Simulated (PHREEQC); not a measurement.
Part of a PHREEQC output (ion-association model, phreeqc.dat) (species under 1e-09 mol/kgw left out):

```
Initial solution 1.

-----------------------------Solution composition------------------------------

	Elements           Molality       Moles

	Cl                3.450e-01   3.450e-01
	Cu(2)             1.300e-01   1.300e-01
	Na                3.400e-01   3.400e-01
	S(6)              4.500e-01   4.500e-01
	Zn                2.800e-01   2.800e-01

----------------------------Description of solution----------------------------

                                       pH  =   1.657      Charge balance
                                       pe  =   4.000
    Specific Conductance (µS/cm,  25°C)  = 49305
                        Density (g/cm³)  =   1.07711
                               Volume (L)  =   1.01190
                        Activity of water  =   0.978
                 Ionic strength (mol/kgw)  =   1.172e+00
                       Mass of water (kg)  =   1.000e+00
                 Total alkalinity (eq/kg)  =  -8.500e-02
                       Temperature (°C)  =  25.00
                  Electrical balance (eq)  =   2.713e-12
 Percent error, 100*(Cat-|An|)/(Cat+|An|)  =   0.00
                               Iterations  =   9
                                  Total H  = 1.110974e+02
                                  Total O  = 5.730622e+01

----------------------------Distribution of species----------------------------

                                               Log       Log       Log    mole V
   Species          Molality    Activity  Molality  Activity     Gamma  cm³/mol

   H+              2.979e-02   2.201e-02    -1.526    -1.657    -0.131      0.00
   H2O             5.551e+01   9.781e-01     1.744    -0.010     0.000     18.07
Cl            3.450e-01
   Cl-             3.074e-01   1.848e-01    -0.512    -0.733    -0.221     19.02
   ZnCl+           1.829e-02   1.082e-02    -1.738    -1.966    -0.228    -17.66
   CuCl+           1.182e-02   6.992e-03    -1.927    -2.155    -0.228      2.62
   ZnCl2           1.598e-03   2.094e-03    -2.796    -2.679     0.117    102.03
   ZnCl3-          7.337e-04   4.341e-04    -3.134    -3.362    -0.228      8.87
   CuCl2           5.297e-04   6.939e-04    -3.276    -3.159     0.117     31.02
   ZnCl4-2         2.508e-04   4.020e-05    -3.601    -4.396    -0.795    152.93
   CuCl3-          7.689e-07   4.549e-07    -6.114    -6.342    -0.228     (0)
   ZnOHCl          4.516e-09   5.915e-09    -8.345    -8.228     0.117     (0)
   CuCl4-2         2.628e-09   4.213e-10    -8.580    -9.375    -0.795     (0)
Cu(2)         1.300e-01
   Cu+2            7.125e-02   1.406e-02    -1.147    -1.852    -0.705    -25.02
   CuSO4           4.640e-02   6.078e-02    -1.333    -1.216     0.117     13.09
   CuCl+           1.182e-02   6.992e-03    -1.927    -2.155    -0.228      2.62
   CuCl2           5.297e-04   6.939e-04    -3.276    -3.159     0.117     31.02
   CuCl3-          7.689e-07   4.549e-07    -6.114    -6.342    -0.228     (0)
   CuOH+           1.056e-08   6.247e-09    -7.976    -8.204    -0.228     (0)
   CuCl4-2         2.628e-09   4.213e-10    -8.580    -9.375    -0.795     (0)
Na            3.400e-01
   Na+             3.031e-01   2.251e-01    -0.518    -0.648    -0.129     -0.22
   NaSO4-          3.692e-02   2.389e-02    -1.433    -1.622    -0.189     23.82
S(6)          4.500e-01
   SO4-2           1.471e-01   2.117e-02    -0.832    -1.674    -0.842     18.48
   ZnSO4           8.245e-02   1.080e-01    -1.084    -0.967     0.117     21.71
   HSO4-           5.521e-02   4.531e-02    -1.258    -1.344    -0.086     41.17
   CuSO4           4.640e-02   6.078e-02    -1.333    -1.216     0.117     13.09
   Zn(SO4)2-2      4.095e-02   1.859e-02    -1.388    -1.731    -0.343     -0.44
   NaSO4-          3.692e-02   2.389e-02    -1.433    -1.622    -0.189     23.82
Zn            2.800e-01
   Zn+2            1.357e-01   2.176e-02    -0.867    -1.662    -0.795    -23.90
   ZnSO4           8.245e-02   1.080e-01    -1.084    -0.967     0.117     21.71
   Zn(SO4)2-2      4.095e-02   1.859e-02    -1.388    -1.731    -0.343     -0.44
   ZnCl+           1.829e-02   1.082e-02    -1.738    -1.966    -0.228    -17.66
   ZnCl2           1.598e-03   2.094e-03    -2.796    -2.679     0.117    102.03
   ZnCl3-          7.337e-04   4.341e-04    -3.134    -3.362    -0.228      8.87
   ZnCl4-2         2.508e-04   4.020e-05    -3.601    -4.396    -0.795    152.93
   ZnOHCl          4.516e-09   5.915e-09    -8.345    -8.228     0.117     (0)
   ZnOH+           1.292e-09   1.060e-09    -8.889    -8.975    -0.086     (0)

------------------------------Saturation indices-------------------------------

  Phase               SI** log IAP   log K(298 K,   1 atm)

  H2(g)           -11.36    -14.46   -3.10  H2
  H2O(g)           -1.51     -0.01    1.50  H2O
  Halite           -2.95     -1.38    1.57  NaCl
  O2(g)           -60.58    -63.47   -2.89  O2
  Zn(OH)2(e)       -9.87      1.63   11.50  Zn(OH)2

**For a gas, SI = log10(fugacity). Fugacity = pressure * phi / 1 atm.
  For ideal gases, phi = 1.
```

Problem. What share of the Cl does its main species hold, and what mean charge does dissolved Cl carry?

Solution. Cl- holds 89 % of the Cl; over all its species the charge per Cl is -0.81.

Precipitation was switched off in this run. Caution: at this ionic strength the ion-association model is outside its range; a Pitzer model would be the better tool where its parameters exist. Rows of some solids may be left out of the saturation table. The pe isn't typed and stays at its default of 4, so the indices of metals, sulfur and redox gases mean little. The printed conductance leaves out ions that have no diffusion coefficient in the database.
